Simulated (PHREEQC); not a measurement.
Part of a PHREEQC output (ion-association model, wateq4f.dat) (species under 1e-09 mol/kgw left out):

```
Initial solution 1.

-----------------------------Solution composition------------------------------

	Elements           Molality       Moles

	Cl                4.202e-01   4.202e-01
	Cu(2)             9.200e-05   9.200e-05
	F                 2.300e-02   2.300e-02
	Fe(3)             1.400e-01   1.400e-01

----------------------------Description of solution----------------------------

                                       pH  =   1.659      Charge balance
                                       pe  =   4.000
                        Activity of water  =   0.992
                 Ionic strength (mol/kgw)  =   4.997e-01
                       Mass of water (kg)  =   1.000e+00
                 Total alkalinity (eq/kg)  =  -3.030e-01
                       Temperature (°C)  =  20.00
                  Electrical balance (eq)  =  -1.183e-10
 Percent error, 100*(Cat-|An|)/(Cat+|An|)  =  -0.00
                               Iterations  =  14
                                  Total H  = 1.110468e+02
                                  Total O  = 5.551192e+01

----------------------------Distribution of species----------------------------

                                               Log       Log       Log    mole V
   Species          Molality    Activity  Molality  Activity     Gamma  cm³/mol

   H+              2.867e-02   2.195e-02    -1.543    -1.659    -0.116      0.00
   H2O             5.551e+01   9.918e-01     1.744    -0.004     0.000     18.05
Cl            4.202e-01
   Cl-             3.167e-01   2.045e-01    -0.499    -0.689    -0.190     (0)
   FeCl+2          6.282e-02   1.366e-02    -1.202    -1.864    -0.663     (0)
   FeCl2+          1.994e-02   1.466e-02    -1.700    -1.834    -0.134     (0)
   FeCl3           2.672e-04   2.998e-04    -3.573    -3.523     0.050     (0)
   CuCl+           1.298e-05   8.463e-06    -4.887    -5.072    -0.186     (0)
   CuCl2           7.840e-07   8.796e-07    -6.106    -6.056     0.050     (0)
Cu(2)         9.200e-05
   Cu+2            7.824e-05   1.973e-05    -4.107    -4.705    -0.598     (0)
   CuCl+           1.298e-05   8.463e-06    -4.887    -5.072    -0.186     (0)
   CuCl2           7.840e-07   8.796e-07    -6.106    -6.056     0.050     (0)
F             2.300e-02
   FeF+2           2.229e-02   4.846e-03    -1.652    -2.315    -0.663     (0)
   FeF2+           3.382e-04   2.309e-04    -3.471    -3.637    -0.166     (0)
   HF              3.413e-05   3.829e-05    -4.467    -4.417     0.050     (0)
   F-              2.003e-06   1.271e-06    -5.698    -5.896    -0.197     (0)
   FeF3            4.077e-07   4.574e-07    -6.390    -6.340     0.050     (0)
   H2F2            4.070e-09   4.567e-09    -8.390    -8.340     0.050     (0)
Fe(3)         1.400e-01
   FeCl+2          6.282e-02   1.366e-02    -1.202    -1.864    -0.663     (0)
   Fe+3            2.870e-02   2.599e-03    -1.542    -2.585    -1.043     (0)
   FeF+2           2.229e-02   4.846e-03    -1.652    -2.315    -0.663     (0)
   FeCl2+          1.994e-02   1.466e-02    -1.700    -1.834    -0.134     (0)
   FeOH+2          2.585e-03   5.620e-04    -2.588    -3.250    -0.663     (0)
   Fe2(OH)2+4      1.442e-03   1.049e-05    -2.841    -4.979    -2.138     (0)
   FeF2+           3.382e-04   2.309e-04    -3.471    -3.637    -0.166     (0)
   FeCl3           2.672e-04   2.998e-04    -3.573    -3.523     0.050     (0)
   Fe3(OH)4+5      5.326e-05   2.429e-08    -4.274    -7.614    -3.341     (0)
   Fe(OH)2+        9.994e-06   6.933e-06    -5.000    -5.159    -0.159     (0)
   FeF3            4.077e-07   4.574e-07    -6.390    -6.340     0.050     (0)

------------------------------Saturation indices-------------------------------

  Phase               SI** log IAP   log K(293 K,   1 atm)

  Atacamite       -12.71     -5.13    7.57  Cu2(OH)3Cl
  Cu(OH)2         -10.23     -1.40    8.83  Cu(OH)2
  CuF2            -16.04    -16.50   -0.45  CuF2
  CuF2:2H2O       -12.00    -16.50   -4.50  CuF2:2H2O
  Fe(OH)2.7Cl.3     4.72      1.68   -3.04  Fe(OH)2.7Cl0.3
  Fe(OH)3(a)       -2.51      2.38    4.89  Fe(OH)3
  Goethite          3.20      2.38   -0.82  FeOOH
  H2(g)           -11.32    -14.45   -3.13  H2
  H2O(g)           -1.65     -0.00    1.64  H2O
  Hematite          8.39      4.77   -3.62  Fe2O3
  Maghemite        -1.62      4.77    6.39  Fe2O3
  Melanothallite   -9.97     -6.08    3.88  CuCl2
  O2(g)           -62.28    -65.14   -2.85  O2
  Tenorite         -9.20     -1.39    7.81  CuO

**For a gas, SI = log10(fugacity). Fugacity = pressure * phi / 1 atm.
  For ideal gases, phi = 1.
```

Q: What share of the Cl does its main species hold, and what mean charge does dissolved Cl carry?

A: Cl- holds 75 % of the Cl; over all its species the charge per Cl is -0.41.

No solid was allowed to form. Saturation is exceeded, for instance for Hematite (slow to form), Goethite (slow to form); the values hold only as long as no solid forms. Fluoro complexes past AlF4- and FeF3 are missing from the database. Rows of some solids may be left out of the saturation table. The pe isn't typed and stays at its default of 4, so the indices of metals, sulfur and redox gases mean little.
